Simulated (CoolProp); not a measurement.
A single-stage vapour-compression cycle with the fluid: evaporating at 196.15 K (dew point), condensing at 240.15 K (bubble point), superheat 2 K, subcooling 5 K, compressor efficiency 0.7, no pressure losses. The same conditions are run with several fluids, on thermodynamics alone (safety and materials aside).

Values from CoolProp's reference Helmholtz-energy equation of state of each fluid (hydrogen chloride: Thol 2018; CH2F2 (R32): Tillner-Roth 1997; CHF3 (R23): Penoncello 2003; fluoroethane (R161): Wu 2012; propylene: Lemmon 2013; R13: Platzer 1990). The equations of Platzer and Polt are older, rougher fits.

| fluid | cooling COP | pressure ratio | discharge temperature (K) | refrigerating effect (kJ/kg) | volumetric capacity (kJ/m³) |
|---|---|---|---|---|---|
| hydrogen chloride | 2.48 | 6.25 | … | 370 | 1330 |
| CH2F2 (R32) | 2.56 | … | 367.0 | 348 | 255 |
| CHF3 (R23) | 2.55 | … | 311.9 | 186 | 1110 |
| fluoroethane (R161) | 2.68 | 11.5 | … | 391 | 124 |
| propylene | 2.71 | 8.91 | … | 388 | 212 |
| R13 | 2.59 | 5.99 | 282.0 | 111 | 945 |

Q: Fill in the missing entries.

A: 
- hydrogen chloride, discharge temperature (K): 385.9
- CH2F2 (R32), pressure ratio: 10.5
- CHF3 (R23), pressure ratio: 6.77
- fluoroethane (R161), discharge temperature (K): 327.9
- propylene, discharge temperature (K): 305.3
